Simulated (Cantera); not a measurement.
A closed system holds: 1 mol CHF₃, 0.032 mol CH₄, at 3325 K and 17000 Pa.

Equilibrium computed with Cantera from the NASA thermochemical tables; the gas is ideal and each condensed phase is pure. Candidate condensed phases: C, C₆H₆, C₇H₈, C₈H₁₈; 95 gas species. Kinetics and transport are ignored.

Base state: F 0.438, HF 0.362, CF 0.0926, CF₂ 0.0462, C₃ 0.0412, H 0.00777, C 0.00484, C₂ 0.00447 (mole fractions); condensed: C(graphite).

### Question
What changes in the equilibrium state with this change: CHF₃ replaced by CH₃F?

### Answer
```
species             before    after
----------------  --------  -------
H                  0.00777    0.382
HF                   0.362    0.350
H₂                 6.77e-5    0.164
F                    0.438  0.00858
CF₂                 0.0462  1.77e-5
C₂H₂ (acetylene)   9.84e-6   0.0239
CF                  0.0926  0.00181
C₂H               0.000294   0.0145
C₃                  0.0412   0.0412
CF₃               0.000124    <1e-9
C₂F₂               5.97e-5  2.29e-8
CH₂                2.09e-8  5.07e-5
C₆H₂               3.87e-8  9.40e-5
C(graphite), mol     0.156    0.383
```

### Question
What changes in the equilibrium state with this change: temperature from 3325 K to 2448 K?

### Answer
| species | before | after |
|---|---|---|
| HF | 0.362 | 0.592 |
| CF₂ | 0.0462 | 0.191 |
| CF₄ | 6.77e-6 | 0.121 |
| F | 0.438 | 0.0826 |
| C₃ | 0.0412 | 1.28e-6 |
| CF₃ | 0.000124 | 0.0109 |
| CF | 0.0926 | 0.00229 |
| C₅ | 0.00183 | 3.02e-9 |
| C₄ | 0.000324 | <1e-9 |
| C(graphite), mol | 0.156 | 0.413 |
The tables' values for C₂F₄ are old estimates; treat these amounts as uncertain. Gases not in the tables: C₂F₆ and larger saturated fluorocarbons.
